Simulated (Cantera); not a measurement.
## Reactions in the system Li-N-O

Cantera with NASA thermochemical tables; ideal gases at 1 bar, condensed phases pure. Values are per mole of reaction as written; species without (g) are pure solids or liquids, kept so even where they would boil at 1 bar.

4 Li₂O + N₂(g) → 8 Li(g) + 2 NO₂(g)

| T (K) | ΔH° (kJ) | ΔS° (J/K) | ΔG° (kJ) | log10 K |
|---|---|---|---|---|
| 300 | 3737.6 | 1247.2 | 3363.4 | -585.61 |
| 1425 | 3636.1 | 1133.1 | 2021.5 | -74.10 |
| 1475 | 3629.2 | 1128.3 | 1964.9 | -69.58 |
| 1525 | 3622.1 | 1123.6 | 1908.6 | -65.37 |
| 1575 | 3614.9 | 1118.9 | 1852.6 | -61.44 |
| 1625 | 3607.6 | 1114.4 | 1796.7 | -57.75 |
| 1675 | 3600.2 | 1109.9 | 1741.1 | -54.30 |
| 1725 | 3592.8 | 1105.5 | 1685.7 | -51.04 |
